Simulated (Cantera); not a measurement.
An adiabatic, constant-volume homogeneous reactor starts with C₂H₄ : O₂ : N₂ = 1 : 5.08 : 19.1 (molar parts), equivalence ratio 0.59, at 975 K and 19.7 atm.

Detailed kinetics in Cantera: GRI-Mech 3.0 (53 species, 325 reactions). GRI-Mech 3.0 was tuned for natural gas; its chemistry of ethylene as a main component is partial and can be far from experiment. The pressure lies above the range GRI-Mech 3.0 was tuned for (to about 10 atm). Below about 1000 K GRI-Mech 3.0 lacks low-temperature oxidation paths.

Question: Predict: time of steepest temperature rise; temperature at 9.00 s; equilibrium temperature; x(O₂) at 9.00 s; x(OH) at 9.00 s; x(H₂O₂) at 9.00 s; x(CO) at 9.00 s; x(NO) at 9.00 s.

Answer: 
```json
{
  "time_of_steepest_temperature_rise": "47.2 ms",
  "temperature at 9.00 s": "2609 K",
  "equilibrium_temperature": "2609 K",
  "x(O₂) at 9.00 s": "0.0740 (gas-phase equilibrium 0.0740)",
  "x(OH) at 9.00 s": "0.00500 (gas-phase equilibrium 0.00500)",
  "x(H₂O₂) at 9.00 s": "1.34e-6 (gas-phase equilibrium 1.34e-6)",
  "x(CO) at 9.00 s": "0.00248 (gas-phase equilibrium 0.00248)",
  "x(NO) at 9.00 s": "0.0160 (gas-phase equilibrium 0.0160)"
}
```
